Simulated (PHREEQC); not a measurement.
Predominance of Ag at 25 °C: total Ag 0.0005 mol/kgw, F 0.00017, S(6) 0.031, in an inert sodium salt; pH is set by adding NaOH or an inert acid, and the ionic strength runs from 0.21 to 0.36 mol/kgw over the map. No CO2 enters from the air. The second axis is pe, inside the stability field of water, with full redox equilibrium; S(-2) is shut off. Solids allowed: Ag2O, Ag2SO4, AgMetal. Others were left out.  Each point names the form that holds most of the Ag.

Model: ion-association model, wateq4f.dat, run in PHREEQC.

### Question
Which form predominates at each of these points? (1) pH 13, pe -11 (Eh -0.65 V); (2) pH 6, pe 11 (Eh 0.65 V); (3) pH 11, pe -6 (Eh -0.35 V); (4) pH 3, pe 14 (Eh 0.83 V).

### Answer
(1) AgMetal (solid); (2) Ag+; (3) AgMetal (solid); (4) Ag+.

Phases and species missing from the database can't appear, and slow reactions may keep a real system off this map.
